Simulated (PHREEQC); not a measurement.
## Metal-bearing waste water (model solution)

Solution (25 °C): 0.26 mol/kgw FeSO4, 0.00025 mol/kgw NaHCO3 and 0.00016 mol/kgw NaCl. Closed to the air; pH follows from the charge balance.

Model: ion-association model, phreeqc.dat, run in PHREEQC.

Each row changes one thing in this solution. This is a speciation only: nothing precipitates in the calculation.

```csv
case,pH,ionic strength (mol/kgw),FeSO4 (mol/kgw),SO4-2 (mol/kgw),Fe+2 (mol/kgw),Na+ (mol/kgw),SI of Melanterite (FeSO4:7H2O)
as made,6.35,0.515,0.131,0.129,0.129,0.000361,-0.89
NaHCO3 left out,5.81,0.515,0.131,0.129,0.129,0.000141,-0.89
NaCl from 0.00016 to 0.00024 mol/kgw,6.35,0.515,0.131,0.129,0.129,0.000431,-0.89
temperature from 25 to 50 °C,6.00,0.444,0.149,0.111,0.111,0.000362,-1.28
NaHCO3 replaced by Na2SiO3 at the same molality,7.53,0.515,0.131,0.129,0.128,0.000581,-0.89
NaCl from 0.00016 to 0.0008 mol/kgw,6.35,0.516,0.131,0.129,0.129,0.000924,-0.89
0.018 mol/kgw H3PO4 added,2.53,0.508,0.120,0.126,0.119,0.000362,-0.93
NaCl left out,6.35,0.515,0.131,0.129,0.129,0.000220,-0.89
```

Some of these states are supersaturated (in Siderite, Quartz (slow to form), for instance). At this temperature some constants are extrapolated from 25 °C, and those without enthalpy data are left unchanged.
